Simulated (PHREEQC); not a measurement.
Part of a PHREEQC output (ion-association model, wateq4f.dat) (species under 1e-09 mol/kgw left out):

```
Initial solution 1.

-----------------------------Solution composition------------------------------

	Elements           Molality       Moles

	F                 3.400e-01   3.400e-01
	N(-3)             4.100e-02   4.100e-02
	P                 1.300e-01   1.300e-01
	Si                4.300e-02   4.300e-02

----------------------------Description of solution----------------------------

                                       pH  =   1.295      Charge balance
                                       pe  =   4.000
                        Activity of water  =   0.994
                 Ionic strength (mol/kgw)  =   1.470e-01
                       Mass of water (kg)  =   1.000e+00
                 Total alkalinity (eq/kg)  =  -4.290e-01
                       Temperature (°C)  =  43.00
                  Electrical balance (eq)  =   4.355e-12
 Percent error, 100*(Cat-|An|)/(Cat+|An|)  =   0.00
                               Iterations  =  18
                                  Total H  = 1.116934e+02
                                  Total O  = 5.602622e+01

----------------------------Distribution of species----------------------------

                                               Log       Log       Log    mole V
   Species          Molality    Activity  Molality  Activity     Gamma  cm³/mol

   H+              6.304e-02   5.074e-02    -1.200    -1.295    -0.094      0.00
   H2O             5.551e+01   9.940e-01     1.744    -0.003     0.000     18.18
F             3.400e-01
   HF              6.786e-02   7.019e-02    -1.168    -1.154     0.015     (0)
   SiF6-2          4.300e-02   1.377e-02    -1.367    -1.861    -0.494     (0)
   H2F2            6.346e-03   6.564e-03    -2.198    -2.183     0.015     (0)
   F-              9.102e-04   6.595e-04    -3.041    -3.181    -0.140     (0)
   HF2-            2.714e-04   1.967e-04    -3.566    -3.706    -0.140     (0)
N(-3)         4.100e-02
   NH4+            4.100e-02   3.090e-02    -1.387    -1.510    -0.123     (0)
   NH3             1.148e-09   1.148e-09    -8.940    -8.940     0.000     (0)
P             1.300e-01
   H3PO4           1.131e-01   1.170e-01    -0.946    -0.932     0.015     (0)
   H2PO4-          1.686e-02   1.280e-02    -1.773    -1.893    -0.120     (0)
   HPO4-2          5.375e-08   1.722e-08    -7.270    -7.764    -0.494     (0)
Si            4.300e-02
   SiF6-2          4.300e-02   1.377e-02    -1.367    -1.861    -0.494     (0)
   H4SiO4          7.510e-08   7.769e-08    -7.124    -7.110     0.015     (0)

------------------------------Saturation indices-------------------------------

  Phase               SI** log IAP   log K(316 K,   1 atm)

  Chalcedony       -3.75     -7.10   -3.35  SiO2
  Cristobalite     -3.75     -7.10   -3.36  SiO2
  H2(g)           -10.59    -13.81   -3.22  H2
  H2O(g)           -1.07     -0.00    1.07  H2O
  NH3(g)          -10.37     -8.94    1.43  NH3
  O2(g)           -56.28    -59.28   -3.00  O2
  Quartz           -3.37     -7.10   -3.73  SiO2
  Silicagel        -4.27     -7.10   -2.83  SiO2
  SiO2(a)          -4.53     -7.10   -2.57  SiO2

**For a gas, SI = log10(fugacity). Fugacity = pressure * phi / 1 atm.
  For ideal gases, phi = 1.
```

What share of the P does its main species hold, and what mean charge does dissolved P carry?

H3PO4 holds 87 % of the P; over all its species the charge per P is -0.13.

This is a speciation only: nothing precipitates in the calculation. H3PO4, which wateq4f.dat lacks, is added to it with the constant of phreeqc.dat. Constants without temperature data keep their 25 °C values here. SiF6-2 is the database's only silicon fluoride. Rows of some solids may be left out of the saturation table. The pe isn't typed and stays at its default of 4, so the indices of metals, sulfur and redox gases mean little. Solids whose constants lack an enthalpy keep their 25 °C log K in the table.
